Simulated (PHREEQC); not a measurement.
## Alkaline etch or developer

Make-up at 25 °C: 0.0058 mol/kgw KOH, 0.0043 mol/kgw Na2SiO3 and 0.00046 mol/kgw K2CO3. Closed to the air; pH follows from the charge balance.

The numbers come from PHREEQC with the ion-association model, phreeqc.dat.

### Question
Give the saturation index SI = log(IAP/K) of SiO2(a) (SiO2), Chalcedony (SiO2), Quartz (SiO2), before anything precipitates. Which could form?

### Answer
SiO2(a) -1.85; Chalcedony -1.01; Quartz -0.58. All of them are undersaturated. (pH 11.93.)
